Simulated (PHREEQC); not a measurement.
PHREEQC input (ion-association model, wateq4f.dat):

```
SOLUTION 1
  temp 54
  units mol/kgw
  pH 7 charge
  F 0.06
  N(-3) 0.048
  Si 5.6e-07
  S(6) 0.001
END
```

Output (species under 1e-10 mol/kgw left out):

```
Initial solution 1.

-----------------------------Solution composition------------------------------

	Elements           Molality       Moles

	F                 6.000e-02   6.000e-02
	N(-3)             4.800e-02   4.800e-02
	S(6)              1.000e-03   1.000e-03
	Si                5.600e-07   5.600e-07

----------------------------Description of solution----------------------------

                                       pH  =   3.902      Charge balance
                                       pe  =   4.000
                        Activity of water  =   0.998
                 Ionic strength (mol/kgw)  =   4.871e-02
                       Mass of water (kg)  =   1.000e+00
                 Total alkalinity (eq/kg)  =  -1.400e-02
                       Temperature (°C)  =  54.00
                  Electrical balance (eq)  =  -6.216e-15
 Percent error, 100*(Cat-|An|)/(Cat+|An|)  =  -0.00
                               Iterations  =  10
                                  Total H  = 1.112184e+02
                                  Total O  = 5.551022e+01

----------------------------Distribution of species----------------------------

                                               Log       Log       Log    mole V
   Species          Molality    Activity  Molality  Activity     Gamma  cm³/mol

   H+              1.479e-04   1.254e-04    -3.830    -3.902    -0.072      0.00
   OH-             6.613e-10   5.318e-10    -9.180    -9.274    -0.095     (0)
   H2O             5.551e+01   9.982e-01     1.744    -0.001     0.000     18.27
F             6.000e-02
   F-              4.394e-02   3.534e-02    -1.357    -1.452    -0.095     (0)
   HF              1.140e-02   1.153e-02    -1.943    -1.938     0.005     (0)
   HF2-            2.214e-03   1.780e-03    -2.655    -2.749    -0.095     (0)
   H2F2            1.138e-04   1.151e-04    -3.944    -3.939     0.005     (0)
   SiF6-2          5.600e-07   2.514e-07    -6.252    -6.600    -0.348     (0)
N(-3)         4.800e-02
   NH4+            4.779e-02   3.888e-02    -1.321    -1.410    -0.090     (0)
   NH4SO4-         2.125e-04   1.739e-04    -3.673    -3.760    -0.087     (0)
   NH3             1.134e-06   1.134e-06    -5.945    -5.945     0.000     (0)
S(6)          1.000e-03
   SO4-2           7.771e-04   3.472e-04    -3.110    -3.459    -0.350     (0)
   NH4SO4-         2.125e-04   1.739e-04    -3.673    -3.760    -0.087     (0)
   HSO4-           1.045e-05   8.509e-06    -4.981    -5.070    -0.089     (0)
Si            5.600e-07
   SiF6-2          5.600e-07   2.514e-07    -6.252    -6.600    -0.348     (0)

------------------------------Saturation indices-------------------------------

  Phase               SI** log IAP   log K(327 K,   1 atm)

  Chalcedony       -8.16    -11.41   -3.24  SiO2
  Cristobalite     -8.18    -11.41   -3.23  SiO2
  H2(g)           -15.80    -19.07   -3.26  H2
  H2O(g)           -0.83     -0.00    0.83  H2O
  NH3(g)           -7.18     -5.95    1.24  NH3
  O2(g)           -42.67    -45.72   -3.05  O2
  Quartz           -7.82    -11.41   -3.59  SiO2
  Silicagel        -8.68    -11.41   -2.73  SiO2
  SiO2(a)          -8.91    -11.41   -2.49  SiO2

**For a gas, SI = log10(fugacity). Fugacity = pressure * phi / 1 atm.
  For ideal gases, phi = 1.
```

Precipitation was switched off in this run. Complexes and solids missing from the database can't appear. Away from 25 °C the constants follow the database's enthalpies or fits; those with neither stay at their 25 °C values. SiF6-2 is the database's only silicon fluoride. Rows of some solids may be left out of the saturation table. The pe isn't typed and stays at its default of 4, so the indices of metals, sulfur and redox gases mean little. Solids whose constants lack an enthalpy keep their 25 °C log K in the table.
